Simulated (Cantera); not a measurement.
Input (Python, Cantera) and output of one run.

```python
import numpy as np
import cantera as ct

gas_names = """
    C CCL CCL2 CCL3 CCL4 CH CHCL CHCL3 CH2 CH2CL2 CH3 CH3CL CH4 C2 C2CL2 C2CL4 C2CL6 C2H C2HCL
    C2H2,acetylene C2H2,vinylidene C2H3,vinyl C2H4 C2H5 C2H6 C3 C3H3,propargyl C3H4,allene C3H4,propyne
    C3H4,cyclo- C3H5,allyl C3H6,propylene C3H6,cyclo- C3H7,n-propyl C3H7,i-propyl C3H8 C4 C4H2
    C4H4,1,3-cyclo- C4H6,butadiene C4H6,2-butyne C4H6,cyclo- C4H8,1-butene C4H8,cis2-buten
    C4H8,tr2-butene C4H8,isobutene C4H8,cyclo- C4H9,n-butyl C4H9,i-butyl C4H9,s-butyl C4H9,t-butyl
    C4H10,isobutane C4H10,n-butane C5 C5H6,1,3cyclo- C5H8,cyclo- C5H10,1-pentene C5H10,cyclo-
    C5H11,pentyl C5H11,t-pentyl C5H12,n-pentane C5H12,i-pentane CH3C(CH3)2CH3 C6H2 C6H5,phenyl C6H6
    C6H10,cyclo- C6H12,1-hexene C6H12,cyclo- C6H13,n-hexyl C7H7,benzyl C7H8 C7H14,1-heptene
    C7H15,n-heptyl C7H16,n-heptane C8H8,styrene C8H10,ethylbenz C8H16,1-octene C8H17,n-octyl
    C8H18,isooctane C8H18,n-octane C9H19,n-nonyl C10H8,naphthale C10H21,n-decyl C12H9,o-bipheny
    C12H10,bipheny CL CL2 H HCL H2 Si SiC SiC2 SiC4H12 SiCL SiCL2 SiCL3 SiCL4 SiH SiHCL3 SiH2 SiH2CL2
    SiH3 SiH3CL SiH4 Si2 Si2C Si3
""".split()
cond_names = """
    C(gr) C6H6(L) C7H8(L) C8H18(L),n-octa Si(cr) Si(L) SiC(b)
""".split()


def load(file, names, dense=False):
    # The tables refer to 1 bar. Condensed volumes are neglected.
    table = {s.name: s for s in ct.Species.list_from_file(file)}
    out = []
    for n in names:
        d = dict(table[n].input_data)
        d["thermo"] = dict(d["thermo"], **{"reference-pressure": 1e5})
        if dense:
            d["equation-of-state"] = {"model": "constant-volume", "density": "1e6 g/cm^3"}
        out.append(ct.Species.from_dict(d))
    return out


gas = ct.Solution(thermo="ideal-gas", species=load("nasa_gas.yaml", gas_names))
cond = {s.name: ct.Solution(thermo="fixed-stoichiometry", species=[s], name=s.name)
        for s in load("nasa_condensed.yaml", cond_names, dense=True)}
atoms = {
    'CH3SiCl3': {'C': 1, 'H': 3, 'Si': 1, 'CL': 3},
    'C2H4': {'C': 2, 'H': 4},
    'H2': {'H': 2},
}
top_T = {'C(gr)': 4500, 'SiC(b)': 3050}  # K; cautious upper limits of use, not melting points


def equilibrate(T, P, feed):
    n = {}
    for name, mol in feed.items():
        for a, k in atoms[name].items():
            n[a] = n.get(a, 0.0) + k * mol
    gas.TPX = T, P, n
    mass = sum(n.values()) * gas.mean_molecular_weight
    gas.equilibrate("TP")
    valid = [c for c in cond.values() if c.min_temp <= T <= top_T.get(c.name, c.max_temp)]
    mix = ct.Mixture([(gas, mass / gas.mean_molecular_weight)] + [(c, 0.0) for c in valid])
    mix.T, mix.P = T, P
    mix.equilibrate("TP", solver="vcs", rtol=1e-11, max_steps=5000)
    return mix


results = []
feed = {'CH3SiCl3': 1, 'C2H4': 1, 'H2': 4.6}  # mol
T = 1048.15  # K
P = 270  # Pa
mix = equilibrate(T, P, feed)
results.append((T, P, feed, dict(zip(mix.species_names, mix.species_moles))))
x = sorted(zip(gas.X, gas.species_names), reverse=True)
print(f"T = {T:g} K  P = {P:g} Pa  gas = {mix.phase_moles(0):.4g} mol")
print("   x: " + "  ".join(f"{s} {v:.3e}" for v, s in x if v > 0.001))
print("   condensed (mol): " + ("  ".join(f"{mix.phase(i).name} {mix.phase_moles(i):.4g}"
      for i in range(1, mix.n_phases) if mix.phase_moles(i) > 1e-12) or "none"))
```

Result:

```
T = 1048.15 K  P = 270 Pa  gas = 9.466 mol
   x: H2 7.251e-01  HCL 2.604e-01  SiCL4 1.358e-02
   condensed (mol): C(gr) 2.135  SiC(b) 0.8643
```

Equilibrium computed with Cantera from the NASA thermochemical tables; the gas is ideal and each condensed phase is pure. The feed counts by its element totals alone. The tables' values for SiCl3 are old estimates; treat these amounts as uncertain.
